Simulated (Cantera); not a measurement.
Adiabatic ignition

An adiabatic, constant-volume homogeneous reactor starts with 2.26 % C₂H₄, 20.5 % O₂, 77.2 % N₂, equivalence ratio 0.33, at 1625 K and 19.7 atm.

Detailed kinetics in Cantera: GRI-Mech 3.0 (53 species, 325 reactions). GRI-Mech 3.0 was tuned for natural gas; its chemistry of ethylene as a main component is partial and can be far from experiment. The pressure lies above the range GRI-Mech 3.0 was tuned for (to about 10 atm).

```json
[
 {"t (s)": "1.00e-6", "T (K)": "1625", "P (bar)": "20.0", "x C₂H₄": "0.0226", "x O₂": "0.205", "x CH₄": "6.74e-8", "x C₂H": "2.60e-12", "x CH₃": "3.15e-6", "x CH₂CO": "3.79e-6", "x CO": "4.55e-6"},
 {"t (s)": "2.36e-6", "T (K)": "1756", "P (bar)": "21.8", "x C₂H₄": "0.0125", "x O₂": "0.190", "x CH₄": "0.000304", "x C₂H": "3.49e-7", "x CH₃": "0.000519", "x CH₂CO": "0.00332", "x CO": "0.00857"},
 {"t (s)": "5.58e-6", "T (K)": "2488", "P (bar)": "30.9", "x C₂H₄": "<1e-12", "x O₂": "0.138", "x CH₄": "<1e-12", "x C₂H": "<1e-12", "x CH₃": "<1e-12", "x CH₂CO": "<1e-12", "x CO": "0.00879"},
 {"t (s)": "1.32e-5", "T (K)": "2577", "P (bar)": "31.8", "x C₂H₄": "<1e-12", "x O₂": "0.136", "x CH₄": "<1e-12", "x C₂H": "<1e-12", "x CH₃": "<1e-12", "x CH₂CO": "<1e-12", "x CO": "0.00140"},
 {"t (s)": "3.12e-5", "T (K)": "2579", "P (bar)": "31.8", "x C₂H₄": "<1e-12", "x O₂": "0.136", "x CH₄": "<1e-12", "x C₂H": "<1e-12", "x CH₃": "<1e-12", "x CH₂CO": "<1e-12", "x CO": "0.00118"},
 {"t (s)": "7.37e-5", "T (K)": "2578", "P (bar)": "31.8", "x C₂H₄": "<1e-12", "x O₂": "0.135", "x CH₄": "<1e-12", "x C₂H": "<1e-12", "x CH₃": "<1e-12", "x CH₂CO": "<1e-12", "x CO": "0.00117"},
 {"t (s)": "0.000174", "T (K)": "2574", "P (bar)": "31.8", "x C₂H₄": "<1e-12", "x O₂": "0.135", "x CH₄": "<1e-12", "x C₂H": "<1e-12", "x CH₃": "<1e-12", "x CH₂CO": "<1e-12", "x CO": "0.00115"},
 {"t (s)": "0.000411", "T (K)": "2566", "P (bar)": "31.7", "x C₂H₄": "<1e-12", "x O₂": "0.133", "x CH₄": "<1e-12", "x C₂H": "<1e-12", "x CH₃": "<1e-12", "x CH₂CO": "<1e-12", "x CO": "0.00112"},
 {"t (s)": "0.000972", "T (K)": "2553", "P (bar)": "31.5", "x C₂H₄": "<1e-12", "x O₂": "0.131", "x CH₄": "<1e-12", "x C₂H": "<1e-12", "x CH₃": "<1e-12", "x CH₂CO": "<1e-12", "x CO": "0.00106"},
 {"t (s)": "0.00230", "T (K)": "2540", "P (bar)": "31.3", "x C₂H₄": "<1e-12", "x O₂": "0.128", "x CH₄": "<1e-12", "x C₂H": "<1e-12", "x CH₃": "<1e-12", "x CH₂CO": "<1e-12", "x CO": "0.00100"},
 {"t (s)": "0.00543", "T (K)": "2533", "P (bar)": "31.2", "x C₂H₄": "<1e-12", "x O₂": "0.127", "x CH₄": "<1e-12", "x C₂H": "<1e-12", "x CH₃": "<1e-12", "x CH₂CO": "<1e-12", "x CO": "0.000976"},
 {"t (s)": "0.0128", "T (K)": "2533", "P (bar)": "31.2", "x C₂H₄": "<1e-12", "x O₂": "0.127", "x CH₄": "<1e-12", "x C₂H": "<1e-12", "x CH₃": "<1e-12", "x CH₂CO": "<1e-12", "x CO": "0.000974"},
 {"t (s)": "0.0303", "T (K)": "2533", "P (bar)": "31.2", "x C₂H₄": "<1e-12", "x O₂": "0.127", "x CH₄": "<1e-12", "x C₂H": "<1e-12", "x CH₃": "<1e-12", "x CH₂CO": "<1e-12", "x CO": "0.000974"},
 {"t (s)": "0.0716", "T (K)": "2533", "P (bar)": "31.2", "x C₂H₄": "<1e-12", "x O₂": "0.127", "x CH₄": "<1e-12", "x C₂H": "<1e-12", "x CH₃": "<1e-12", "x CH₂CO": "<1e-12", "x CO": "0.000974"},
 {"t (s)": "0.169", "T (K)": "2533", "P (bar)": "31.2", "x C₂H₄": "<1e-12", "x O₂": "0.127", "x CH₄": "<1e-12", "x C₂H": "<1e-12", "x CH₃": "<1e-12", "x CH₂CO": "<1e-12", "x CO": "0.000974"},
 {"t (s)": "0.400", "T (K)": "2533", "P (bar)": "31.2", "x C₂H₄": "<1e-12", "x O₂": "0.127", "x CH₄": "<1e-12", "x C₂H": "<1e-12", "x CH₃": "<1e-12", "x CH₂CO": "<1e-12", "x CO": "0.000974"}
]
```
x: mole fraction; the columns are a selection and need not sum to one.

* **time of steepest temperature rise**: 2.76 µs
* **temperature at 0.400 s**: 2533 K
* **equilibrium temperature**: 2533 K
* **x(C₂H₄) at 0.400 s**: <1e-12 (gas-phase equilibrium <1e-12)
* **x(O₂) at 0.400 s**: 0.127 (gas-phase equilibrium 0.127)
* **x(CH₄) at 0.400 s**: <1e-12 (gas-phase equilibrium <1e-12)
